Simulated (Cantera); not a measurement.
An isothermal, constant-pressure homogeneous reactor starts with C2H6 : O2 : N2 = 0.013 : 0.01 : 1 (molar parts), equivalence ratio 4.5, at 1050 K and 9.87 atm. Integrator tolerance rtol = 1e-08.

Model: GRI-Mech 3.0 (53 species, 325 reactions), integrated in Cantera.

Q: What does this change do: 0.006 parts CH4 added?

A: 
```
quantity                                             before                                     after
-----------------  ----------------------------------------  ----------------------------------------
x(C2H6) at 4.00 s  0.000515 (gas-phase equilibrium 3.49e-7)  0.000752 (gas-phase equilibrium 1.34e-6)
x(O2) at 4.00 s       <1e-12 (gas-phase equilibrium <1e-12)   1.49e-12 (gas-phase equilibrium <1e-12)
x(HCN) at 4.00 s   1.97e-11 (gas-phase equilibrium 4.42e-5)  5.76e-12 (gas-phase equilibrium 8.62e-5)
x(H2) at 4.00 s      0.00548 (gas-phase equilibrium 0.0254)    0.00720 (gas-phase equilibrium 0.0255)
x(CH2O) at 4.00 s   4.02e-8 (gas-phase equilibrium 2.54e-9)   5.90e-8 (gas-phase equilibrium 2.54e-9)
x(OH) at 4.00 s     1.93e-11 (gas-phase equilibrium <1e-12)   1.28e-11 (gas-phase equilibrium <1e-12)
x(NO) at 4.00 s     3.72e-12 (gas-phase equilibrium <1e-12)   3.03e-12 (gas-phase equilibrium <1e-12)
```
GRI-Mech 3.0 stops at C3 and has no aromatics, soot or wall deposition, so with more carbon than oxygen in the feed, carbon stays in small species such as C2H2 where larger ones or solid carbon would form.

Q: What does this change do: N2 1 to 0.4 parts?

A: 
```csv
quantity,before,after
x(C2H6) at 4.00 s,0.000515 (gas-phase equilibrium 3.49e-7),0.00192 (gas-phase equilibrium 9.61e-7)
x(O2) at 4.00 s,<1e-12 (gas-phase equilibrium <1e-12),<1e-12 (gas-phase equilibrium <1e-12)
x(HCN) at 4.00 s,1.97e-11 (gas-phase equilibrium 4.42e-5),2.33e-11 (gas-phase equilibrium 3.16e-5)
x(H2) at 4.00 s,0.00548 (gas-phase equilibrium 0.0254),0.00873 (gas-phase equilibrium 0.0570)
x(CH2O) at 4.00 s,4.02e-8 (gas-phase equilibrium 2.54e-9),9.19e-8 (gas-phase equilibrium 1.29e-8)
x(OH) at 4.00 s,1.93e-11 (gas-phase equilibrium <1e-12),3.64e-11 (gas-phase equilibrium <1e-12)
x(NO) at 4.00 s,3.72e-12 (gas-phase equilibrium <1e-12),4.02e-12 (gas-phase equilibrium <1e-12)
```
The temperature is held fixed by assumption; the heat of reaction is taken as removed at once.
